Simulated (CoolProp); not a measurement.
A single-stage vapour-compression cycle with the fluid: evaporating at 263.15 K (dew point), condensing at 284.15 K (bubble point), superheat 2 K, subcooling 0 K, compressor efficiency 0.8, no pressure losses. The same conditions are run with several fluids, on thermodynamics alone (safety and materials aside).

Values from CoolProp's reference Helmholtz-energy equation of state of each fluid (propane: Lemmon 2009; dimethyl ether: Wu 2011; R1234ze(E): Thol 2016; hydrogen chloride: Thol 2018; n-butane: Bücker 2006; R115: Lemmon 2016).

```json
[
 {"fluid": "propane", "cooling COP": "9.06", "pressure ratio": "1.90", "discharge temperature (K)": "293.7", "refrigerating effect (kJ/kg)": "339", "volumetric capacity (kJ/m³)": "2560"},
 {"fluid": "dimethyl ether", "cooling COP": "9.28", "pressure ratio": "2.08", "discharge temperature (K)": "299.5", "refrigerating effect (kJ/kg)": "402", "volumetric capacity (kJ/m³)": "1640"},
 {"fluid": "R1234ze(E)", "cooling COP": "9.13", "pressure ratio": "2.16", "discharge temperature (K)": "289.9", "refrigerating effect (kJ/kg)": "164", "volumetric capacity (kJ/m³)": "1320"},
 {"fluid": "hydrogen chloride", "cooling COP": "8.30", "pressure ratio": "1.73", "discharge temperature (K)": "313.9", "refrigerating effect (kJ/kg)": "294", "volumetric capacity (kJ/m³)": "12100"},
 {"fluid": "n-butane", "cooling COP": "9.31", "pressure ratio": "2.21", "discharge temperature (K)": "290.4", "refrigerating effect (kJ/kg)": "349", "volumetric capacity (kJ/m³)": "659"},
 {"fluid": "R115", "cooling COP": "8.73", "pressure ratio": "1.94", "discharge temperature (K)": "285.7", "refrigerating effect (kJ/kg)": "93.1", "volumetric capacity (kJ/m³)": "2290"}
]
```
